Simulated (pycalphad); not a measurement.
All values are pycalphad results on the COST 507 light-alloy database (1999) (1 atm), not direct measurements. These are 1990s assessments: newer ones move some temperatures and phases. Amounts are mole fractions of atoms. Diffusion is slow at the low end, where real alloys seldom reach equilibrium.

Task: Give the equilibrium state of Cu-6.061Si-58.24Mg (wt.%) at 400 K.

Result: CUMG2, fraction 0.531, with no Si, 43.3 Mg wt.%; HCP_A3, fraction 0.265, with <0.01 Si, >99.99 Mg wt.%; MG2SI, fraction 0.204, with 36.6 Si, 63.4 Mg wt.%.

Task: Give the equilibrium state of Cu-6.061Si-58.24Mg (wt.%) at 900 K.

Result: LIQUID, fraction 0.937, with 4.4 Si, 58.0 Mg wt.%; MG2SI, fraction 0.063, with 36.6 Si, 63.4 Mg wt.%.

Database names, with the compositions (at.%) that they take in these runs: MG2SI: Mg 67 Si 33; CUMG2: Mg 67 Cu 33. HCP_A3 is hcp. An entry "none" or "no" means that the model of the phase leaves that element out.
